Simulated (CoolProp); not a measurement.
The fluid at 493.8 K and 0.391 MPa is throttled through a valve to 0.0512 MPa with no heat exchange. The same conditions are run with several fluids, on thermodynamics alone (safety and materials aside).

The numbers come from the reference Helmholtz-energy equation of state of each fluid (diethyl ether: Thol 2014; ammonia: Gao 2020; ethanol: Schroeder 2014; CF4 (R14): Platzer 1990; R404A: Lemmon 2003) in CoolProp. The equations of Platzer and Polt are older, rougher fits. Blends and air are pseudo-pure fits.

```json
[
 {"fluid": "diethyl ether", "temperature change (K)": "…", "final density (kg/m³)": "…"},
 {"fluid": "ammonia", "temperature change (K)": "-2.0", "final density (kg/m³)": "…"},
 {"fluid": "ethanol", "temperature change (K)": "…", "final density (kg/m³)": "0.581"},
 {"fluid": "CF4 (R14)", "temperature change (K)": "-0.6", "final density (kg/m³)": "…"},
 {"fluid": "R404A", "temperature change (K)": "-1.3", "final density (kg/m³)": "1.22"}
]
```

**Question.** Some entries are withheld; supply them.

**Answer.** 
- diethyl ether, temperature change (K): -2.3
- diethyl ether, final density (kg/m³): 0.932
- ammonia, final density (kg/m³): 0.213
- ethanol, temperature change (K): -4.3
- CF4 (R14), final density (kg/m³): 1.10
